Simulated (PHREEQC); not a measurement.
TMAH is added in steps, without added water, to 1 kg of water holding 0.011 mol/kgw HF, 0.1 mol/kgw NH4HF2 and 0.065 mol/kgw H2SiF6, at 25 °C. Oxygen is held at 0.21 atm. The system is closed to CO2. Only these solids could form: SiO2(a).

Base run: PHREEQC, ion-association model, wateq4f.dat. Each further column changes one thing. The table gives pH.

```
TMAH added (mol)   base  diluted 5-fold with water  HF from 0.011 to 0.0099 mol/kgw  H2SiF6 from 0.065 to 0.0325 mol/kgw  no solid may form
----------------  -----  -------------------------  -------------------------------  -----------------------------------  -----------------
0                  1.54                       2.08                             1.54                                 2.46               1.54
0.1242             3.01                      10.22                             3.02                                 3.67               3.01
0.2308             4.50                      12.80                             4.55                                 6.38               4.50
0.355              6.47                      13.15                             6.47                                 9.35               6.78
0.4793             6.93                      13.33                             6.93                                12.31               7.31
0.5857             9.99                      13.44                            10.01                                12.90               9.47
0.71              12.23                      13.54                            12.24                                13.18              12.23
```

The ionic strength passes 0.7 mol/kgw, the rough limit of the ion-association models, in part of: base; diluted 5-fold with water; HF from 0.011 to 0.0099 mol/kgw; H2SiF6 from 0.065 to 0.0325 mol/kgw; no solid may form. (CH3)4N+ isn't in the database: it is added as a free cation with an ion size of 4 Å. wateq4f.dat counts part of the HF as a dimer, H2F2, which phreeqc.dat doesn't know; its constant is uncertain. SiF6-2 is the database's only silicon fluoride. In at least one series the solution becomes supersaturated in solids that the run did not let form, among them SiO2(a).
